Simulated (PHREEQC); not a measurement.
# Polishing slurry liquid (model solution)

Make-up at 25 °C: 11 mmol/kgw HNO3, 0.14 mmol/kgw H4SiO4 and 0.055 mmol/kgw CO2. Closed to the air; pH follows from the charge balance.

Model: ion-association model, phreeqc.dat, run in PHREEQC.

**Question.** Give the saturation index SI = log(IAP/K) of Chalcedony (SiO2), Quartz (SiO2), before anything precipitates. Which could form?

**Answer.** Chalcedony -0.30; Quartz +0.13. Supersaturated: Quartz. (pH 2.00.)
